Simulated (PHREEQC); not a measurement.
Predominance of Mn at 25 °C: total Mn 7e-05 mol/kgw, in an inert sodium salt; pH is set by adding NaOH or an inert acid, and the ionic strength runs from 0.010 to 0.15 mol/kgw over the map. No CO2 enters from the air. The second axis is pe, inside the stability field of water, with full redox equilibrium. The run lets Pyrochroite, Pyrolusite, Manganite, Hausmannite, Bixbyite precipitate or redissolve, and no other solid.  Each point names the form that holds most of the Mn.

Model: ion-association model, wateq4f.dat, run in PHREEQC.

**Question.** At pe = 11, how does the predominant form change with pH (grid from 1 to 9, step 1)?

**Answer.** Mn+2 at pH 1 to 6; Pyrolusite (solid) at pH 7 to 9.

**Question.** At pe = 14, how does the predominant form change with pH (grid from 1 to 6, step 1)?

**Answer.** Mn+2 at pH 1 to 4; Pyrolusite (solid) at pH 5 to 6.

Phases and species missing from the database can't appear, and slow reactions may keep a real system off this map.
